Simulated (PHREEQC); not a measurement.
PHREEQC input (ion-association model, phreeqc.dat):

```
SOLUTION 1
  temp 25
  units mol/kgw
  pH 7 charge
  Cl 1.09839
  Cu(2) 0.53
  K 0.00039
END
```

Output (species under 1e-08 mol/kgw left out):

```
Initial solution 1.

-----------------------------Solution composition------------------------------

	Elements           Molality       Moles

	Cl                1.098e+00   1.098e+00
	Cu(2)             5.300e-01   5.300e-01
	K                 3.900e-04   3.900e-04

----------------------------Description of solution----------------------------

                                       pH  =   1.553      Charge balance
                                       pe  =   4.000
    Specific Conductance (µS/cm,  25°C)  = 62886
                        Density (g/cm³)  =   1.05950
                               Volume (L)  =   1.01243
                        Activity of water  =   0.975
                 Ionic strength (mol/kgw)  =   1.237e+00
                       Mass of water (kg)  =   1.000e+00
                 Total alkalinity (eq/kg)  =  -3.800e-02
                       Temperature (°C)  =  25.00
                  Electrical balance (eq)  =   2.627e-10
 Percent error, 100*(Cat-|An|)/(Cat+|An|)  =   0.00
                               Iterations  =   8
                                  Total H  = 1.110504e+02
                                  Total O  = 5.550622e+01

----------------------------Distribution of species----------------------------

                                               Log       Log       Log    mole V
   Species          Molality    Activity  Molality  Activity     Gamma  cm³/mol

   H+              3.800e-02   2.802e-02    -1.420    -1.553    -0.132      0.00
   H2O             5.551e+01   9.752e-01     1.744    -0.011     0.000     18.07
Cl            1.098e+00
   Cl-             8.924e-01   5.342e-01    -0.049    -0.272    -0.223     19.04
   CuCl+           1.641e-01   9.653e-02    -0.785    -1.015    -0.230      2.71
   CuCl2           2.083e-02   2.769e-02    -1.681    -1.558     0.124     31.02
   CuCl3-          8.923e-05   5.249e-05    -4.049    -4.280    -0.230     (0)
   CuCl4-2         8.923e-07   1.405e-07    -6.049    -6.852    -0.803     (0)
Cu(2)         5.300e-01
   Cu+2            3.450e-01   6.713e-02    -0.462    -1.173    -0.711    -24.99
   CuCl+           1.641e-01   9.653e-02    -0.785    -1.015    -0.230      2.71
   CuCl2           2.083e-02   2.769e-02    -1.681    -1.558     0.124     31.02
   CuCl3-          8.923e-05   5.249e-05    -4.049    -4.280    -0.230     (0)
   CuCl4-2         8.923e-07   1.405e-07    -6.049    -6.852    -0.803     (0)
   CuOH+           3.972e-08   2.336e-08    -7.401    -7.631    -0.230     (0)
K             3.900e-04
   K+              3.900e-04   2.294e-04    -3.409    -3.639    -0.230      9.96

------------------------------Saturation indices-------------------------------

  Phase               SI** log IAP   log K(298 K,   1 atm)

  H2(g)           -11.15    -14.26   -3.10  H2
  H2O(g)           -1.51     -0.01    1.50  H2O
  O2(g)           -61.00    -63.89   -2.89  O2
  Sylvite          -4.81     -3.91    0.90  KCl

**For a gas, SI = log10(fugacity). Fugacity = pressure * phi / 1 atm.
  For ideal gases, phi = 1.
```

No solid was allowed to form. The ionic strength is past about 0.7 mol/kgw, beyond the range of this activity model, so the values are rough. Complexes and solids missing from the database can't appear. Rows of some solids may be left out of the saturation table. The pe isn't typed and stays at its default of 4, so the indices of metals, sulfur and redox gases mean little. The printed conductance leaves out ions that have no diffusion coefficient in the database.
